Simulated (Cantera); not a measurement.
# Equilibrium for thermal oxidation and active oxidation of silicon: Si + N2O + H2

Charge: 1 mol Si, a varied amount of N2O, 360 mol H2, held at 58.0 Pa.

These are equilibrium values from Cantera (NASA tables, ideal gas, pure condensed phases), not measurements of a reactor. Candidate condensed phases: H2O, Si, SiO2, Si2N2O, Si3N4; 35 gas species. Mutual solubility and eutectic melting of coexisting phases are not modelled. The tables hold silica as quartz up to 1696 K and as liquid above; real silica turns to tridymite and cristobalite and melts near 1996 K. Rates play no part.

Q: Map the stable condensed phases over T = 1275, 1325, 1375, 1425, 1475, 1525, 1575, 1625, 1675, 1725 K and n(N2O) in mol = 0.32, 0.4, 0.51, 0.64, 0.81, 1, 1.3, 1.6, 2, 2.6, 3.2, 4.1.

A: 
```
T in K \ n(N2O) in mol
         0.32  0.4 0.51 0.64 0.81    1  1.3  1.6    2  2.6  3.2  4.1
   1725     A    B    B    B    B    B    B    B    B    B    B    B
   1675     A    A    A    A    B    B    B    B    B    B    B    B
   1625     A    A    A    A    A    B    B    B    B    B    B    B
   1575     A    A    A    A    A    B    B    B    B    B    B    C
   1525     A    A    A    A    A    B    B    B    C    C    C    C
   1475     A    A    A    A    A    B    C    C    C    C    C    C
   1425     A    A    A    A    D    B    C    C    C    C    C    C
   1375     D    D    D    E    E    E    C    C    C    C    C    C
   1325     D    D    D    E    E    F    F    C    C    C    C    C
   1275     D    D    E    F    F    F    F    F    C    C    C    C
```
A: Si; B: gas only; C: SiO2; D: Si + Si2N2O; E: Si2N2O; F: SiO2 + Si2N2O.
